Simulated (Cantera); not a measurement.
A Cantera script and what it prints.

```python
import numpy as np
import cantera as ct

gas_names = [...]  # 139 gases of nasa_gas.yaml made of C, H, N, O, Ti
cond_names = """
    C(gr) C6H6(L) C7H8(L) C8H18(L),n-octa H2O(s) H2O(L) Ti(a) Ti(b) Ti(L) TiC(s) TiC(L) TiN(s) TiN(L)
    TiO(a) TiO(b) TiO(L) TiO2(ru) TiO2(L) Ti2O3(a) Ti2O3(b) Ti2O3(L) Ti3O5(a) Ti3O5(b) Ti3O5(L) Ti4O7(s)
    Ti4O7(L)
""".split()


# ... load() reads the species with a 1 bar reference pressure and builds the phases ...
atoms = {
    'Ti(OiPr)4': {'Ti': 1, 'C': 12, 'H': 28, 'O': 4},
    'CH4': {'C': 1, 'H': 4},
    'N2': {'N': 2},
}
top_T = {'C(gr)': 4500}  # K; cautious upper limits of use, not melting points


# ... equilibrate(T, P, feed) seeds the gas with the atoms and calls Mixture.equilibrate('TP', solver="vcs", rtol=1e-11, max_steps=5000) ...
results = []
feed = {'Ti(OiPr)4': 1, 'CH4': 0.16, 'N2': 18}  # mol
P = 500  # Pa
for T in [1073, 1123, 1173, 1223, 1273, 1323, 1373, 1423, 1473, 1523]:
    mix = equilibrate(T, P, feed)
    results.append((T, P, feed, dict(zip(mix.species_names, mix.species_moles))))

top = {s: max(r[3][s] / sum(r[3][g] for g in gas_names) for r in results) for s in gas_names}
cols = sorted((s for s in top if top[s] > 0.0001), key=lambda s: -top[s])[:9]
seen = [c for c in cond_names if any(r[3].get(c, 0) > 1e-12 for r in results)]
print("log10 of partial pressures in bar; condensed amounts in mol")
print(f"{'T/K':>10s}" + "".join(f"{s[:9]:>10s}" for s in cols + seen))
for T, P, feed, n in results:
    ng = sum(n[g] for g in gas_names)
    print(f"{T:10.4g}" + "".join(f"{np.log10(max(n[s] / ng * P / 1e5, 1e-99)):10.3f}" for s in cols)
          + "".join(f"{n.get(c, 0):10.4g}" for c in seen))
```

It prints:

```
log10 of partial pressures in bar; condensed amounts in mol
       T/K        N2        H2        CO       HCN         H     C(gr)    TiC(s)    TiN(s)
      1073    -2.612    -2.699    -3.253    -7.468    -9.203      8.16         0         1
      1123    -2.612    -2.699    -3.253    -7.180    -8.720     8.159         0         1
      1173    -2.612    -2.699    -3.253    -6.916    -8.278     8.159         0         1
      1223    -2.612    -2.699    -3.253    -6.675    -7.872     8.158         0         1
      1273    -2.612    -2.699    -3.253    -6.453    -7.496     8.157         0         1
      1323    -2.612    -2.699    -3.253    -6.247    -7.149     8.156         0         1
      1373    -2.612    -2.699    -3.253    -6.057    -6.827     8.153         0         1
      1423    -2.612    -2.699    -3.253    -5.880    -6.527      8.15         0         1
      1473    -2.606    -2.706    -3.259    -5.716    -6.251     7.146         1         0
      1523    -2.606    -2.706    -3.259    -5.562    -5.989     7.139         1         0
```

Cantera equilibrium calculation (NASA polynomials, part measured and part estimated; ideal gas, pure solids and liquids). The feed counts by its element totals alone. TiN, TiC: taken at fixed stoichiometry. Condensed phases not in the tables: solid solutions among these carbides, nitrides and lower oxides.
